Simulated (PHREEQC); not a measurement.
Part of a PHREEQC output (ion-association model, wateq4f.dat) (species under 1e-09 mol/kgw left out):

```
Initial solution 1.

-----------------------------Solution composition------------------------------

	Elements           Molality       Moles

	Cl                1.400e-01   1.400e-01
	Cu(2)             1.100e-03   1.100e-03
	K                 1.400e-01   1.400e-01
	N(5)              1.400e-03   1.400e-03
	S(6)              1.100e-03   1.100e-03

----------------------------Description of solution----------------------------

                                       pH  =   2.966      Charge balance
                                       pe  =   4.000
                        Activity of water  =   0.995
                 Ionic strength (mol/kgw)  =   1.444e-01
                       Mass of water (kg)  =   1.000e+00
                 Total alkalinity (eq/kg)  =  -1.400e-03
                       Temperature (°C)  =  48.00
                  Electrical balance (eq)  =   3.734e-12
 Percent error, 100*(Cat-|An|)/(Cat+|An|)  =   0.00
                               Iterations  =   6
                                  Total H  = 1.110138e+02
                                  Total O  = 5.551482e+01

----------------------------Distribution of species----------------------------

                                               Log       Log       Log    mole V
   Species          Molality    Activity  Molality  Activity     Gamma  cm³/mol

   H+              1.345e-03   1.081e-03    -2.871    -2.966    -0.095      0.00
   H2O             5.551e+01   9.952e-01     1.744    -0.002     0.000     18.22
Cl            1.400e-01
   Cl-             1.397e-01   1.016e-01    -0.855    -0.993    -0.138     (0)
   CuCl+           2.880e-04   2.113e-04    -3.541    -3.675    -0.134     (0)
   CuCl2           1.405e-05   1.453e-05    -4.852    -4.838     0.014     (0)
   CuCl3-          1.042e-08   7.647e-09    -7.982    -8.116    -0.134     (0)
Cu(2)         1.100e-03
   Cu+2            7.839e-04   2.715e-04    -3.106    -3.566    -0.460     (0)
   CuCl+           2.880e-04   2.113e-04    -3.541    -3.675    -0.134     (0)
   CuSO4           1.410e-05   1.458e-05    -4.851    -4.836     0.014     (0)
   CuCl2           1.405e-05   1.453e-05    -4.852    -4.838     0.014     (0)
   CuCl3-          1.042e-08   7.647e-09    -7.982    -8.116    -0.134     (0)
   CuOH+           3.406e-09   2.499e-09    -8.468    -8.602    -0.134     (0)
K             1.400e-01
   K+              1.397e-01   1.016e-01    -0.855    -0.993    -0.138     (0)
   KSO4-           3.102e-04   2.351e-04    -3.508    -3.629    -0.120     (0)
N(5)          1.400e-03
   NO3-            1.400e-03   9.986e-04    -2.854    -3.001    -0.147     (0)
S(6)          1.100e-03
   SO4-2           7.204e-04   2.269e-04    -3.142    -3.644    -0.502     (0)
   KSO4-           3.102e-04   2.351e-04    -3.508    -3.629    -0.120     (0)
   HSO4-           5.530e-05   4.109e-05    -4.257    -4.386    -0.129     (0)
   CuSO4           1.410e-05   1.458e-05    -4.851    -4.836     0.014     (0)

------------------------------Saturation indices-------------------------------

  Phase               SI** log IAP   log K(321 K,   1 atm)

  Antlerite       -10.78     -2.49    8.29  Cu3(OH)4SO4
  Atacamite        -5.59      0.77    6.36  Cu2(OH)3Cl
  Brochantite     -15.47     -0.13   15.34  Cu4(OH)6SO4
  Chalcanthite     -4.66     -7.22   -2.56  CuSO4:5H2O
  Cu(OH)2          -5.48      2.36    7.84  Cu(OH)2
  Cu2(OH)3NO3      -9.57     -1.24    8.33  Cu2(OH)3NO3
  CuOCuSO4        -14.51     -4.85    9.66  CuO:CuSO4
  CuSO4            -9.27     -7.21    2.06  CuSO4
  H2(g)           -13.93    -17.17   -3.24  H2
  H2O(g)           -0.96     -0.00    0.96  H2O
  Langite         -14.84     -0.13   14.71  Cu4(OH)6SO4:H2O
  Melanothallite   -8.64     -5.55    3.08  CuCl2
  O2(g)           -48.12    -51.14   -3.02  O2
  Tenorite         -4.46      2.36    6.82  CuO

**For a gas, SI = log10(fugacity). Fugacity = pressure * phi / 1 atm.
  For ideal gases, phi = 1.
```

**Question.** What share of the Cu does its main species hold, and what mean charge does dissolved Cu carry?

**Answer.** Cu+2 holds 71 % of the Cu; over all its species the charge per Cu is 1.69.

Precipitation was switched off in this run. Species that the database lacks are ignored. At this temperature some constants are extrapolated from 25 °C, and those without enthalpy data are left unchanged. Rows of some solids may be left out of the saturation table. The pe isn't typed and stays at its default of 4, so the indices of metals, sulfur and redox gases mean little. Solids whose constants lack an enthalpy keep their 25 °C log K in the table.
